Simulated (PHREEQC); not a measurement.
PHREEQC input (ion-association model, wateq4f.dat):

```
SOLUTION 1
  temp 25
  units mmol/kgw
  pH 7 charge
  K 94
  S(6) 39
END
```

Output (species under 1e-12 mol/kgw left out):

```
Initial solution 1.

-----------------------------Solution composition------------------------------

	Elements           Molality       Moles

	K                 9.400e-02   9.400e-02
	S(6)              3.900e-02   3.900e-02

----------------------------Description of solution----------------------------

                                       pH  =  12.079      Charge balance
                                       pe  =   4.000
                        Activity of water  =   0.998
                 Ionic strength (mol/kgw)  =   1.196e-01
                       Mass of water (kg)  =   1.000e+00
                 Total alkalinity (eq/kg)  =   1.600e-02
                       Temperature (°C)  =  25.00
                  Electrical balance (eq)  =   5.566e-14
 Percent error, 100*(Cat-|An|)/(Cat+|An|)  =   0.00
                               Iterations  =   6
                                  Total H  = 1.110284e+02
                                  Total O  = 5.567822e+01

----------------------------Distribution of species----------------------------

                                               Log       Log       Log    mole V
   Species          Molality    Activity  Molality  Activity     Gamma  cm³/mol

   OH-             1.600e-02   1.197e-02    -1.796    -1.922    -0.126     (0)
   H+              1.020e-12   8.346e-13   -11.991   -12.079    -0.087      0.00
   H2O             5.551e+01   9.976e-01     1.744    -0.001     0.000     18.07
K             9.400e-02
   K+              8.729e-02   6.555e-02    -1.059    -1.183    -0.124     (0)
   KSO4-           6.713e-03   5.219e-03    -2.173    -2.282    -0.109     (0)
S(6)          3.900e-02
   SO4-2           3.229e-02   1.133e-02    -1.491    -1.946    -0.455     (0)
   KSO4-           6.713e-03   5.219e-03    -2.173    -2.282    -0.109     (0)
   HSO4-           1.203e-12   9.196e-13   -11.920   -12.036    -0.117     (0)

------------------------------Saturation indices-------------------------------

  Phase               SI** log IAP   log K(298 K,   1 atm)

  H2(g)           -32.16    -35.31   -3.15  H2
  H2O(g)           -1.51     -0.00    1.51  H2O
  O2(g)           -18.88    -21.77   -2.89  O2

**For a gas, SI = log10(fugacity). Fugacity = pressure * phi / 1 atm.
  For ideal gases, phi = 1.
```

No solid was allowed to form. Complexes and solids missing from the database can't appear. Rows of some solids may be left out of the saturation table. The pe isn't typed and stays at its default of 4, so the indices of metals, sulfur and redox gases mean little.
